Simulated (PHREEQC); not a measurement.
Part of a PHREEQC output (ion-association model, phreeqc.dat) (species under 1e-09 mol/kgw left out):

```
Initial solution 1.

-----------------------------Solution composition------------------------------

	Elements           Molality       Moles

	Cl                3.100e-03   3.100e-03
	Fe(2)             3.400e-05   3.400e-05
	Na                3.100e-03   3.100e-03
	S(6)              5.234e-03   5.234e-03
	Zn                5.200e-03   5.200e-03

----------------------------Description of solution----------------------------

                                       pH  =   5.820      Charge balance
                                       pe  =   4.000
    Specific Conductance (µS/cm,  25°C)  = 1223
                        Density (g/cm³)  =   0.99803
                               Volume (L)  =   1.00300
                        Activity of water  =   1.000
                 Ionic strength (mol/kgw)  =   1.881e-02
                       Mass of water (kg)  =   1.000e+00
                 Total alkalinity (eq/kg)  =   1.825e-14
                       Temperature (°C)  =  25.00
                  Electrical balance (eq)  =   4.683e-13
 Percent error, 100*(Cat-|An|)/(Cat+|An|)  =   0.00
                               Iterations  =   5
                                  Total H  = 1.110124e+02
                                  Total O  = 5.552715e+01

----------------------------Distribution of species----------------------------

                                               Log       Log       Log    mole V
   Species          Molality    Activity  Molality  Activity     Gamma  cm³/mol

   H+              1.698e-06   1.514e-06    -5.770    -5.820    -0.050      0.00
   OH-             7.679e-09   6.681e-09    -8.115    -8.175    -0.060     -3.99
   H2O             5.551e+01   9.997e-01     1.744    -0.000     0.000     18.07
Cl            3.100e-03
   Cl-             3.081e-03   2.684e-03    -2.511    -2.571    -0.060     18.17
   ZnCl+           1.912e-05   1.668e-05    -4.719    -4.778    -0.059    -13.89
   ZnOHCl          1.349e-07   1.355e-07    -6.870    -6.868     0.002     (0)
   FeCl+           6.965e-08   6.085e-08    -7.157    -7.216    -0.059     (0)
   ZnCl2           4.668e-08   4.689e-08    -7.331    -7.329     0.002    102.03
Fe(2)         3.400e-05
   Fe+2            2.727e-05   1.642e-05    -4.564    -4.785    -0.220    -21.83
   FeSO4           6.656e-06   6.685e-06    -5.177    -5.175     0.002     18.97
   FeCl+           6.965e-08   6.085e-08    -7.157    -7.216    -0.059     (0)
   FeOH+           3.910e-09   3.428e-09    -8.408    -8.465    -0.057     (0)
Na            3.100e-03
   Na+             3.065e-03   2.685e-03    -2.514    -2.571    -0.058     -1.33
   NaSO4-          3.506e-05   3.080e-05    -4.455    -4.511    -0.056     14.66
S(6)          5.234e-03
   SO4-2           3.879e-03   2.289e-03    -2.411    -2.640    -0.229     14.91
   ZnSO4           1.234e-03   1.239e-03    -2.909    -2.907     0.002     21.71
   Zn(SO4)2-2      3.956e-05   2.305e-05    -4.403    -4.637    -0.235    -12.60
   NaSO4-          3.506e-05   3.080e-05    -4.455    -4.511    -0.056     14.66
   FeSO4           6.656e-06   6.685e-06    -5.177    -5.175     0.002     18.97
   HSO4-           3.858e-07   3.371e-07    -6.414    -6.472    -0.059     40.37
Zn            5.200e-03
   Zn+2            3.906e-03   2.309e-03    -2.408    -2.637    -0.228    -25.05
   ZnSO4           1.234e-03   1.239e-03    -2.909    -2.907     0.002     21.71
   Zn(SO4)2-2      3.956e-05   2.305e-05    -4.403    -4.637    -0.235    -12.60
   ZnCl+           1.912e-05   1.668e-05    -4.719    -4.778    -0.059    -13.89
   ZnOH+           1.913e-06   1.671e-06    -5.718    -5.777    -0.059     (0)
   ZnOHCl          1.349e-07   1.355e-07    -6.870    -6.868     0.002     (0)
   ZnCl2           4.668e-08   4.689e-08    -7.331    -7.329     0.002    102.03
   Zn(OH)2         1.261e-08   1.266e-08    -7.899    -7.897     0.002     (0)

------------------------------Saturation indices-------------------------------

  Phase               SI** log IAP   log K(298 K,   1 atm)

  H2(g)           -19.69    -22.79   -3.10  H2
  H2O(g)           -1.50     -0.00    1.50  H2O
  Halite           -6.71     -5.14    1.57  NaCl
  Melanterite      -5.22     -7.43   -2.21  FeSO4:7H2O
  O2(g)           -43.91    -46.80   -2.89  O2
  Zn(OH)2(e)       -2.50      9.00   11.50  Zn(OH)2

**For a gas, SI = log10(fugacity). Fugacity = pressure * phi / 1 atm.
  For ideal gases, phi = 1.
```

Task: What share of the Na does its main species hold, and what mean charge does dissolved Na carry?

Result: Na+ holds 99 % of the Na; over all its species the charge per Na is 0.98.

This is a speciation only: nothing precipitates in the calculation. Rows of some solids may be left out of the saturation table. The pe isn't typed and stays at its default of 4, so the indices of metals, sulfur and redox gases mean little.
